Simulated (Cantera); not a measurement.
## Titanium nitride, carbide and oxide coatings: Ti(NMe₂)₄ + C₃H₈ + H₂

A closed system holds: 1 mol Ti(NMe₂)₄, 0.73 mol C₃H₈, 200 mol H₂, held at 10000 Pa.

Method: chemical equilibrium by Gibbs-energy minimisation in Cantera with the NASA 1993 tables (ideal gas, pure condensed phases). Candidate condensed phases: C, C₆H₆, C₇H₈, C₈H₁₈, Ti, TiC, TiN; 93 gas species. The feed counts by its element totals alone. TiN, TiC: taken at fixed stoichiometry. Condensed phases not in the tables: solid solutions among these carbides, nitrides and lower oxides. Equilibrium is a limit: real reactors are often held back by kinetics, nucleation or transport.

From 1048 K to 1348 K the condensed part is C(graphite) + TiN(s). From 1448 K to 1948 K the condensed part is C(graphite) + TiC(s).

```
T (K)  log p H₂  log p N₂  log p CH₄  log p H  log p HCN  log p C₂H₂ (acetylene)  n C(graphite)  n TiN(s)  n TiC(s)
-----  --------  --------  ---------  -------  ---------  ----------------------  -------------  --------  --------
1048      -1.01     -3.16      -3.24    -8.61      -7.05                   -9.41           8.96      1.00         0
1148      -1.00     -3.16      -3.63    -7.65      -6.47                   -8.43           9.68      1.00         0
1248      -1.00     -3.16      -3.96    -6.83      -5.99                   -7.62           9.95      1.00         0
1348      -1.00     -3.16      -4.24    -6.14      -5.58                   -6.92           10.1      1.00         0
1448      -1.00     -3.04      -4.49    -5.54      -5.16                   -6.33           9.10         0      1.00
1548      -1.00     -3.04      -4.70    -5.01      -4.85                   -5.81           9.11         0      1.00
1648      -1.00     -3.04      -4.88    -4.55      -4.59                   -5.35           9.08         0      1.00
1748      -1.00     -3.05      -5.05    -4.14      -4.35                   -4.95           9.02         0      1.00
1848      -1.01     -3.05      -5.19    -3.78      -4.14                   -4.59           8.90         0      1.00
1948      -1.01     -3.06      -5.32    -3.45      -3.96                   -4.27           8.70         0     1.000
```
log p: log10 of the partial pressure in bar; n: condensed amount in mol.
